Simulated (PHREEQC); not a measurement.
Consider water at 91 °C with 36 mmol/kgw NH4HF2, 44 mmol/kgw (NH4)2SiF6, 13 mmol/kgw H3PO4 and 72 mmol/kgw HCl. It is in equilibrium with CO2 at log p = -1 (atm). Otherwise closed; pH follows from the charge balance.

Equilibrium calculation in PHREEQC: ion-association model, wateq4f.dat.

Each row changes one thing in this solution. No solid was allowed to form.

| case | pH | ionic strength (mol/kgw) | HF (mol/kgw) | H2F2 (mol/kgw) | F- (mol/kgw) | HF2- (mol/kgw) | SI of Quartz (SiO2) |
|---|---|---|---|---|---|---|---|
| as made | 1.53 | 0.206 | 0.0701 | 0.000955 | 0.000654 | 0.000198 | -0.55 |
| H3PO4 left out | 1.55 | 0.204 | 0.0699 | 0.000952 | 0.000685 | ___ | -0.59 |
| diluted 100-fold with water | 3.30 | 0.00176 | 0.00242 | 1.09e-6 | 0.000917 | 9.15e-6 | -0.17 |
| HCl left out | 3.27 | 0.169 | 0.0425 | 0.000349 | 0.0211 | 0.00384 | ___ |
| H3PO4 from 0.013 to 0.0013 mol/kgw | 1.55 | 0.205 | ___ | 0.000952 | 0.000682 | 0.000206 | -0.58 |
| NH4HF2 from 0.036 to 0.072 mol/kgw | 2.06 | 0.215 | 0.129 | 0.00323 | 0.00413 | 0.00230 | -3.21 |
| 0.025 mol/kgw NaHCO3 added | 1.89 | 0.210 | 0.0681 | 0.000902 | 0.00148 | 0.000434 | -1.21 |
| HCl replaced by (CH3)4NCl at the same molality | 3.24 | 0.241 | 0.0424 | 0.000353 | 0.0211 | 0.00390 | -2.72 |

Complete the blanks.


- H3PO4 left out, HF2- (mol/kgw): 0.000207
- HCl left out, SI of Quartz (SiO2): -2.67
- H3PO4 from 0.013 to 0.0013 mol/kgw, HF (mol/kgw): 0.0700

Species that the database lacks are ignored. H3PO4, which wateq4f.dat lacks, is added to it with the constant of phreeqc.dat. Away from 25 °C the constants follow the database's enthalpies or fits; those with neither stay at their 25 °C values. SiF6-2 is the database's only silicon fluoride.
